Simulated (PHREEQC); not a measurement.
PHREEQC input (ion-association model, phreeqc.dat):

```
SOLUTION 1
  temp 20
  units mol/kgw
  pH 7 charge
  F 0.01333
  K 0.013
  Si 5.5e-05
  N(-3) 0.00011
END
```

Output (species under 1e-12 mol/kgw left out):

```
Initial solution 1.

-----------------------------Solution composition------------------------------

	Elements           Molality       Moles

	F                 1.333e-02   1.333e-02
	K                 1.300e-02   1.300e-02
	N(-3)             1.100e-04   1.100e-04
	Si                5.500e-05   5.500e-05

----------------------------Description of solution----------------------------

                                       pH  =   4.963      Charge balance
                                       pe  =   4.000
    Specific Conductance (µS/cm,  20°C)  = 1385
                        Density (g/cm³)  =   0.99886
                               Volume (L)  =   1.00191
                        Activity of water  =   1.000
                 Ionic strength (mol/kgw)  =   1.313e-02
                       Mass of water (kg)  =   1.000e+00
                 Total alkalinity (eq/kg)  =  -2.200e-04
                       Temperature (°C)  =  20.00
                  Electrical balance (eq)  =   2.760e-17
 Percent error, 100*(Cat-|An|)/(Cat+|An|)  =   0.00
                               Iterations  =   5
                                  Total H  = 1.110133e+02
                                  Total O  = 5.550641e+01

----------------------------Distribution of species----------------------------

                                               Log       Log       Log    mole V
   Species          Molality    Activity  Molality  Activity     Gamma  cm³/mol

   H+              1.204e-05   1.090e-05    -4.919    -4.963    -0.043      0.00
   OH-             7.063e-10   6.277e-10    -9.151    -9.202    -0.051     -4.24
   H2O             5.551e+01   9.996e-01     1.744    -0.000     0.000     18.05
F             1.333e-02
   F-              1.310e-02   1.164e-02    -1.883    -1.934    -0.051     -1.31
   HF              1.736e-04   1.741e-04    -3.760    -3.759     0.001     12.26
   HF2-            8.370e-06   7.460e-06    -5.077    -5.127    -0.050     21.88
   SiF6-2          6.496e-06   4.145e-06    -5.187    -5.383    -0.195     42.53
K             1.300e-02
   K+              1.300e-02   1.156e-02    -1.886    -1.937    -0.051      8.91
N(-3)         1.100e-04
   NH4+            1.100e-04   9.736e-05    -3.959    -4.012    -0.053     17.86
   NH3             3.542e-09   3.553e-09    -8.451    -8.449     0.001     24.19
Si            5.500e-05
   H4SiO4          4.850e-05   4.865e-05    -4.314    -4.313     0.001     52.53
   SiF6-2          6.496e-06   4.145e-06    -5.187    -5.383    -0.195     42.53
   H3SiO4-         6.174e-10   5.498e-10    -9.209    -9.260    -0.050     27.91

------------------------------Saturation indices-------------------------------

  Phase               SI** log IAP   log K(293 K,   1 atm)

  Chalcedony       -0.70     -4.31   -3.61  SiO2
  H2(g)           -17.96    -21.05   -3.09  H2
  H2O(g)           -1.63     -0.00    1.63  H2O
  NH3(g)          -10.35     -8.45    1.90  NH3
  O2(g)           -49.06    -51.92   -2.85  O2
  Quartz           -0.26     -4.31   -4.06  SiO2
  SiO2(a)          -1.56     -4.31   -2.75  SiO2

**For a gas, SI = log10(fugacity). Fugacity = pressure * phi / 1 atm.
  For ideal gases, phi = 1.
```

No solid was allowed to form. Complexes and solids missing from the database can't appear. SiF6-2 is the database's only silicon fluoride. Rows of some solids may be left out of the saturation table. The pe isn't typed and stays at its default of 4, so the indices of metals, sulfur and redox gases mean little.
